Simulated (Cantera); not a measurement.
A perfectly stirred reactor is fed with C₂H₄ : O₂ : N₂ = 1 : 1.76 : 6.64 (molar parts), equivalence ratio 1.7, at 620000 Pa; it is adiabatic with a 325 K inlet, and is followed from long to short residence time, starting on the burning branch (τ in s: 0.32, 0.12, 0.043, 0.016, 0.0057, 0.0021, 0.00075, 0.00027, 9.9e-05).

Detailed kinetics in Cantera: GRI-Mech 3.0 (53 species, 325 reactions). GRI-Mech 3.0 was tuned for natural gas; its chemistry of ethylene as a main component is partial and can be far from experiment.

**Question.** What does this change do: inlet temperature 325 to 450 K?

**Answer.** 
```json
[
 {"quantity": "blow-out, bracketed by the residence times tried", "before": "burning at 99.0 µs, the shortest tried", "after": "burning at 99.0 µs, the shortest tried"},
 {"quantity": "x(C₂H₄) at τ = 0.320 s", "before": "1.88e-6", "after": "7.92e-7"},
 {"quantity": "x(O₂) at τ = 0.320 s", "before": "1.34e-5", "after": "7.78e-6"},
 {"quantity": "x(HO₂) at τ = 0.320 s", "before": "4.44e-9", "after": "2.86e-9"},
 {"quantity": "x(C₂H) at τ = 0.320 s", "before": "3.17e-8", "after": "2.63e-8"},
 {"quantity": "x(CH₄) at τ = 0.320 s", "before": "0.000133", "after": "4.29e-5"},
 {"quantity": "x(C₂H₄) at τ = 5.70 ms", "before": "6.61e-5", "after": "3.19e-5"},
 {"quantity": "x(O₂) at τ = 5.70 ms", "before": "0.000499", "after": "0.000292"},
 {"quantity": "x(HO₂) at τ = 5.70 ms", "before": "2.04e-7", "after": "1.20e-7"},
 {"quantity": "x(C₂H) at τ = 5.70 ms", "before": "1.02e-6", "after": "1.02e-6"},
 {"quantity": "x(CH₄) at τ = 5.70 ms", "before": "0.00139", "after": "0.000688"}
]
```

**Question.** What does this change do: inlet temperature 325 to 498 K?

**Answer.** 
| quantity | before | after |
|---|---|---|
| blow-out, bracketed by the residence times tried | burning at 99.0 µs, the shortest tried | burning at 99.0 µs, the shortest tried |
| x(C₂H₄) at τ = 0.320 s | 1.88e-6 | 5.88e-7 |
| x(O₂) at τ = 0.320 s | 1.34e-5 | 6.55e-6 |
| x(HO₂) at τ = 0.320 s | 4.44e-9 | 2.62e-9 |
| x(C₂H) at τ = 0.320 s | 3.17e-8 | 2.43e-8 |
| x(CH₄) at τ = 0.320 s | 0.000133 | 2.80e-5 |
| x(C₂H₄) at τ = 5.70 ms | 6.61e-5 | 2.38e-5 |
| x(O₂) at τ = 5.70 ms | 0.000499 | 0.000236 |
| x(HO₂) at τ = 5.70 ms | 2.04e-7 | 9.88e-8 |
| x(C₂H) at τ = 5.70 ms | 1.02e-6 | 9.78e-7 |
| x(CH₄) at τ = 5.70 ms | 0.00139 | 0.000490 |
